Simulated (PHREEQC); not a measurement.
Make-up at 20 °C: 72 mmol/kgw NaHSO4, 5.8 mmol/kgw KOH and 3.1 mmol/kgw NaCl. Closed to the air; pH follows from the charge balance.

Model: Pitzer model, pitzer.dat, run in PHREEQC.

Question: Give the saturation index SI = log(IAP/K) of Halite (NaCl), Thenardite (Na2SO4), Sylvite (KCl), Arcanite (K2SO4), before anything precipitates. Which could form?

Answer: Halite -5.47; Thenardite -4.20; Sylvite -5.87; Arcanite -4.78. All of them are undersaturated. (pH 1.59.)
